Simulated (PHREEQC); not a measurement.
0.021 g of hydrous ferric oxide (600 m²/g; 0.2 weak and 0.005 strong sites per Fe, Dzombak-Morel constants, diffuse double layer) in 1 kg of water with 0.005 mol/kgw of an inert sodium salt and 5e-05 mmol/kgw NaAsO2 and 0.003 mmol/kgw Na2HAsO4, at 25 °C; the pH is set by adding NaOH or the inert anion's acid. No oxygen is let in. CO2 from the air is kept out. Nothing may precipitate in this run.

Base run: PHREEQC, ion-association model, wateq4f.dat. Each further column changes one thing. The table gives As sorbed (%).

```
pH   base  no electrostatic term (-no_edl)  background salt from 0.005 to 0.0005 mol/kgw  oxide from 0.021 to 0.11 g/kgw
---  ----  -------------------------------  --------------------------------------------  ------------------------------
4    82.9                              0.0                                          87.0                            96.7
4.5  85.7                              0.0                                          88.0                            97.4
5    87.1                              0.0                                          88.5                            97.7
5.5  87.9                              0.0                                          88.7                            97.8
6    88.2                              0.0                                          88.7                            97.9
6.5  87.9                              0.0                                          88.4                            97.9
7    85.8                              0.0                                          86.6                            97.8
7.5  72.3                              0.0                                          75.4                            97.3
8     0.0                             59.4                                           0.0                            93.8
8.5   0.0                             76.4                                           0.0                            65.9
9     0.0                             69.8                                           0.0                             0.0
9.5   0.0                             38.1                                           0.0                             0.0
10    0.0                              6.5                                           0.0                             0.0
```
